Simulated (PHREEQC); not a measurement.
0.032 mol of Pyrite (FeS2) reacts with 1 kg of water holding 0.69 mmol/kgw Na2SO4 at 25 °C by the database's rate law, with log area 1.7 (m² per mol), exponents 0.67, 0.5 (O2) and -0.11 (H+). O2 is buffered at 0.21 atm. No CO2 enters from the air. No other solid was allowed to form.

The numbers come from PHREEQC with the ion-association model, phreeqc.dat.

```csv
time (s),pH,dissolved Fe (mol/kgw),dissolved S (mol/kgw)
80000,4.00,4.10e-5,0.000772
127000,3.84,6.23e-5,0.000815
201000,3.69,9.46e-5,0.000879
318000,3.54,0.000144,0.000977
505000,3.40,0.000219,0.00113
800000,3.27,0.000334,0.00136
1270000,3.14,0.000510,0.00171
2010000,3.02,0.000777,0.00224
3180000,2.89,0.00118,0.00306
5050000,2.76,0.00180,0.00430
8000000,2.63,0.00273,0.00616
1.27e7,2.50,0.00413,0.00894
2.01e7,2.36,0.00616,0.0130
3.18e7,2.24,0.00906,0.0188
5.05e7,2.12,0.0131,0.0269
8.00e7,2.01,0.0183,0.0373
```

Along this series the solution becomes supersaturated in solids that the run did not let form, among them Goethite.
